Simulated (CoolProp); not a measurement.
The fluid at 234.69 K and 1.86 MPa is throttled through a valve to 0.913 MPa with no heat exchange. The same conditions are run with several fluids, on thermodynamics alone (safety and materials aside).

Values from CoolProp's reference Helmholtz-energy equation of state of each fluid (R1234ze(E): Thol 2016; isobutene: Lemmon 2005; methanol: de Reuck 1993; R1336mzz(E): Akasaka 2023; n-hexane: Thol 2019).

```tsv
fluid	temperature change (K)	final density (kg/m³)
R1234ze(E)	+0.3	1350
isobutene	+0.4	661
methanol	+0.4	847
R1336mzz(E)	+0.3	1500
n-hexane	+0.5	711
```
